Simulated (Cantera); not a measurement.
Standard-state values (1 bar) from the NASA 1993 polynomials, evaluated with Cantera. Values are per mole of reaction as written; species without (g) are pure solids or liquids, kept so even where they would boil at 1 bar.

8 NO2(g) + 6 CrN → 3 Cr2O3 + 7 N2O(g)

```
T (K)  ΔH° (kJ)  ΔS° (J/K)  ΔG° (kJ)  log10 K
-----  --------  ---------  --------  -------
875     -2389.0     -337.8   -2093.5   124.97
975     -2386.4     -334.9   -2059.9   110.35
1075    -2383.9     -332.5   -2026.5    98.47
1175    -2381.4     -330.2   -1993.4    88.61
1275    -2378.9     -328.2   -1960.4    80.31
1375    -2376.6     -326.4   -1927.7    73.23
1475        [?]        [?]       [?]      [?]
1575    -2372.0     -323.3   -1862.7    61.78
1675        [?]        [?]       [?]      [?]
```

Task: What belongs in the gaps?

Result: 
- 1475, ΔH° (kJ): -2374.2
- 1475, ΔS° (J/K): -324.8
- 1475, ΔG° (kJ): -1895.2
- 1475, log10 K: 67.11
- 1675, ΔH° (kJ): -2369.8
- 1675, ΔS° (J/K): -322.0
- 1675, ΔG° (kJ): -1830.5
- 1675, log10 K: 57.08
